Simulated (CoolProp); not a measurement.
The fluid at 248.84 K and 1.32 MPa is throttled through a valve to 0.731 MPa with no heat exchange. The same conditions are run with several fluids, on thermodynamics alone (safety and materials aside).

Computed with CoolProp (reference Helmholtz-energy equation of state of each fluid (c-C4F8 (RC318): Platzer 1990; 1,2-dichloroethane: Thol 2015; propylene: Lemmon 2013; fluoroethane (R161): Wu 2012; R1123: Akasaka 2020)). The equations of Platzer and Polt are older, rougher fits.

```json
[
 {"fluid": "c-C4F8 (RC318)", "temperature change (K)": "+0.2", "final density (kg/m³)": "1680"},
 {"fluid": "1,2-dichloroethane", "temperature change (K)": "+0.3", "final density (kg/m³)": "1310"},
 {"fluid": "propylene", "temperature change (K)": "+0.2", "final density (kg/m³)": "581"},
 {"fluid": "fluoroethane (R161)", "temperature change (K)": "+0.2", "final density (kg/m³)": "799"},
 {"fluid": "R1123", "temperature change (K)": "+0.1", "final density (kg/m³)": "1220"}
]
```
